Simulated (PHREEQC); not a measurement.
PHREEQC input (ion-association model, wateq4f.dat):

```
SOLUTION_MASTER_SPECIES
  Tma  Tma+  0  Tma  74.145  # tetramethylammonium, taken as a free cation
SOLUTION_SPECIES
  Tma+ = Tma+
    -log_k 0
    -gamma 4.0 0
SOLUTION 1
  temp 25
  units mmol/kgw
  pH 7 charge
  F 27
  Tma 27
  S(6) 9.9
  Zn 9.9
END
```

Output (species under 1e-08 mol/kgw left out):

```
Initial solution 1.

-----------------------------Solution composition------------------------------

	Elements           Molality       Moles

	F                 2.700e-02   2.700e-02
	S(6)              9.900e-03   9.900e-03
	Tma               2.700e-02   2.700e-02
	Zn                9.900e-03   9.900e-03

----------------------------Description of solution----------------------------

                                       pH  =   6.461      Charge balance
                                       pe  =   4.000
                        Activity of water  =   0.999
                 Ionic strength (mol/kgw)  =   5.468e-02
                       Mass of water (kg)  =   1.000e+00
                 Total alkalinity (eq/kg)  =   1.419e-16
                       Temperature (°C)  =  25.00
                  Electrical balance (eq)  =  -1.048e-13
 Percent error, 100*(Cat-|An|)/(Cat+|An|)  =  -0.00
                               Iterations  =   5
                                  Total H  = 1.110125e+02
                                  Total O  = 5.554583e+01

----------------------------Distribution of species----------------------------

                                               Log       Log       Log    mole V
   Species          Molality    Activity  Molality  Activity     Gamma  cm³/mol

   H+              4.070e-07   3.460e-07    -6.390    -6.461    -0.071      0.00
   OH-             3.588e-08   2.890e-08    -7.445    -7.539    -0.094     (0)
   H2O             5.551e+01   9.988e-01     1.744    -0.001     0.000     18.07
F             2.700e-02
   F-              2.590e-02   2.086e-02    -1.587    -1.681    -0.094     (0)
   ZnF+            1.085e-03   8.851e-04    -2.965    -3.053    -0.088     (0)
   HF              1.069e-05   1.083e-05    -4.971    -4.966     0.005     (0)
   HF2-            1.076e-06   8.665e-07    -5.968    -6.062    -0.094     (0)
S(6)          9.900e-03
   SO4-2           7.327e-03   3.297e-03    -2.135    -2.482    -0.347     (0)
   ZnSO4           2.292e-03   2.321e-03    -2.640    -2.634     0.005     (0)
   Zn(SO4)2-2      1.403e-04   6.220e-05    -3.853    -4.206    -0.353     (0)
   HSO4-           1.360e-07   1.109e-07    -6.866    -6.955    -0.089     (0)
Tma           2.700e-02
   Tma+            2.700e-02   2.188e-02    -1.569    -1.660    -0.091     (0)
Zn            9.900e-03
   Zn+2            6.371e-03   3.004e-03    -2.196    -2.522    -0.327     (0)
   ZnSO4           2.292e-03   2.321e-03    -2.640    -2.634     0.005     (0)
   ZnF+            1.085e-03   8.851e-04    -2.965    -3.053    -0.088     (0)
   Zn(SO4)2-2      1.403e-04   6.220e-05    -3.853    -4.206    -0.353     (0)
   ZnOH+           1.165e-05   9.508e-06    -4.934    -5.022    -0.088     (0)
   Zn(OH)2         3.112e-07   3.151e-07    -6.507    -6.502     0.005     (0)

------------------------------Saturation indices-------------------------------

  Phase               SI** log IAP   log K(298 K,   1 atm)

  Bianchite        -3.24     -5.01   -1.76  ZnSO4:6H2O
  Goslarite        -3.05     -5.01   -1.96  ZnSO4:7H2O
  H2(g)           -20.92    -24.07   -3.15  H2
  H2O(g)           -1.51     -0.00    1.51  H2O
  O2(g)           -41.34    -44.24   -2.89  O2
  Zincite(c)       -0.74     10.40   11.14  ZnO
  Zincosite        -8.01     -5.00    3.01  ZnSO4
  Zn(OH)2-a        -2.05     10.40   12.45  Zn(OH)2
  Zn(OH)2-b        -1.35     10.40   11.75  Zn(OH)2
  Zn(OH)2-c        -1.80     10.40   12.20  Zn(OH)2
  Zn(OH)2-e        -1.10     10.40   11.50  Zn(OH)2
  Zn(OH)2-g        -1.31     10.40   11.71  Zn(OH)2
  Zn2(OH)2SO4      -2.11      5.39    7.50  Zn2(OH)2SO4
  Zn3O(SO4)2      -18.63      0.39   19.02  ZnO:2ZnSO4
  Zn4(OH)6SO4      -2.21     26.19   28.40  Zn4(OH)6SO4
  ZnF2             -4.36     -5.88   -1.52  ZnF2
  ZnMetal         -36.28    -10.52   25.76  Zn
  ZnO(a)           -0.91     10.40   11.31  ZnO
  ZnSO4:H2O        -4.43     -5.00   -0.57  ZnSO4:H2O

**For a gas, SI = log10(fugacity). Fugacity = pressure * phi / 1 atm.
  For ideal gases, phi = 1.
```

This is a speciation only: nothing precipitates in the calculation. (CH3)4N+ isn't in the database: it is added as a free cation with an ion size of 4 Å. Rows of some solids may be left out of the saturation table. The pe isn't typed and stays at its default of 4, so the indices of metals, sulfur and redox gases mean little.
